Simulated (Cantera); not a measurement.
A perfectly stirred reactor is fed with 27.8 % CH4, 72.2 % CO2, at 1.00 atm; it is held at 1798 K, and followed from long to short residence time.

Computed with Cantera and GRI-Mech 3.0 (53 species, 325 reactions).

x: mole fraction; the columns are a selection and need not sum to one.

```tsv
τ (s)	x CH4	x CO2	x CH3	x H2O2	x C2H	x CH2O
0.78	0.00765	0.142	0.000126	8.04e-12	…	2.42e-6
0.23	0.0138	0.175	0.000242	1.08e-11	…	6.29e-6
0.066	0.0240	0.238	0.000444	1.45e-11	…	1.70e-5
0.019	0.0454	0.339	0.000796	1.34e-11	…	3.83e-5
0.0057	0.0922	0.476	0.00133	5.98e-12	…	5.70e-5
0.0017	0.161	0.609	0.00198	1.50e-12	…	7.27e-5
0.00049	0.224	0.687	0.00255	<1e-12	…	8.63e-5
0.00014	0.263	0.716	0.00237	<1e-12	…	6.15e-5
```

Task: What belongs in the gaps?

Result: 
- 0.78, x C2H: 5.75e-8
- 0.23, x C2H: 1.71e-7
- 0.066, x C2H: 3.69e-7
- 0.019, x C2H: 5.30e-7
- 0.0057, x C2H: 4.58e-7
- 0.0017, x C2H: 2.65e-7
- 0.00049, x C2H: 9.87e-8
- 0.00014, x C2H: 1.31e-8
